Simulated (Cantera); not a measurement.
A Cantera script and what it prints.

```python
import numpy as np
import cantera as ct

gas_names = """
    C CCL CCL2 CCL3 CCL4 CH CHCL CHCL3 CH2 CH2CL2 CH3 CH3CL CH4 C2 C2CL2 C2CL4 C2CL6 C2H C2HCL
    C2H2,acetylene C2H2,vinylidene C2H3,vinyl C2H4 C2H5 C2H6 C3 C3H3,propargyl C3H4,allene C3H4,propyne
    C3H4,cyclo- C3H5,allyl C3H6,propylene C3H6,cyclo- C3H7,n-propyl C3H7,i-propyl C3H8 C4 C4H2
    C4H4,1,3-cyclo- C4H6,butadiene C4H6,2-butyne C4H6,cyclo- C4H8,1-butene C4H8,cis2-buten
    C4H8,tr2-butene C4H8,isobutene C4H8,cyclo- C4H9,n-butyl C4H9,i-butyl C4H9,s-butyl C4H9,t-butyl
    C4H10,isobutane C4H10,n-butane C5 C5H6,1,3cyclo- C5H8,cyclo- C5H10,1-pentene C5H10,cyclo-
    C5H11,pentyl C5H11,t-pentyl C5H12,n-pentane C5H12,i-pentane CH3C(CH3)2CH3 C6H2 C6H5,phenyl C6H6
    C6H10,cyclo- C6H12,1-hexene C6H12,cyclo- C6H13,n-hexyl C7H7,benzyl C7H8 C7H14,1-heptene
    C7H15,n-heptyl C7H16,n-heptane C8H8,styrene C8H10,ethylbenz C8H16,1-octene C8H17,n-octyl
    C8H18,isooctane C8H18,n-octane C9H19,n-nonyl C10H8,naphthale C10H21,n-decyl C12H9,o-bipheny
    C12H10,bipheny CL CL2 H HCL H2
""".split()
cond_names = """
    C(gr) C6H6(L) C7H8(L) C8H18(L),n-octa
""".split()


def load(file, names, dense=False):
    # The tables refer to 1 bar. Condensed volumes are neglected.
    table = {s.name: s for s in ct.Species.list_from_file(file)}
    out = []
    for n in names:
        d = dict(table[n].input_data)
        d["thermo"] = dict(d["thermo"], **{"reference-pressure": 1e5})
        if dense:
            d["equation-of-state"] = {"model": "constant-volume", "density": "1e6 g/cm^3"}
        out.append(ct.Species.from_dict(d))
    return out


gas = ct.Solution(thermo="ideal-gas", species=load("nasa_gas.yaml", gas_names))
cond = {s.name: ct.Solution(thermo="fixed-stoichiometry", species=[s], name=s.name)
        for s in load("nasa_condensed.yaml", cond_names, dense=True)}
atoms = {
    'CCl4': {'C': 1, 'CL': 4},
    'CH4': {'C': 1, 'H': 4},
    'H2': {'H': 2},
    'HCl': {'H': 1, 'CL': 1},
}
top_T = {'C(gr)': 4500}  # K; cautious upper limits of use, not melting points


def equilibrate(T, P, feed):
    n = {}
    for name, mol in feed.items():
        for a, k in atoms[name].items():
            n[a] = n.get(a, 0.0) + k * mol
    gas.TPX = T, P, n
    mass = sum(n.values()) * gas.mean_molecular_weight
    gas.equilibrate("TP")
    valid = [c for c in cond.values() if c.min_temp <= T <= top_T.get(c.name, c.max_temp)]
    mix = ct.Mixture([(gas, mass / gas.mean_molecular_weight)] + [(c, 0.0) for c in valid])
    mix.T, mix.P = T, P
    mix.equilibrate("TP", solver="vcs", rtol=1e-11, max_steps=5000)
    return mix


results = []
feed = {'CCl4': 1, 'CH4': 0.015, 'H2': 2.4, 'HCl': 0.08}  # mol
T = 725  # K
P = 1000  # Pa
mix = equilibrate(T, P, feed)
results.append((T, P, feed, dict(zip(mix.species_names, mix.species_moles))))
x = sorted(zip(gas.X, gas.species_names), reverse=True)
print(f"T = {T:g} K  P = {P:g} Pa  gas = {mix.phase_moles(0):.4g} mol")
print("   x: " + "  ".join(f"{s} {v:.3e}" for v, s in x if v > 1e-05))
print("   condensed (mol): " + ("  ".join(f"{mix.phase(i).name} {mix.phase_moles(i):.4g}"
      for i in range(1, mix.n_phases) if mix.phase_moles(i) > 1e-12) or "none"))
```

Output:

```
T = 725 K  P = 1000 Pa  gas = 4.508 mol
   x: HCL 9.051e-01  H2 9.447e-02  CH4 4.580e-04
   condensed (mol): C(gr) 1.013
```

Cantera equilibrium calculation (NASA polynomials, part measured and part estimated; ideal gas, pure solids and liquids).
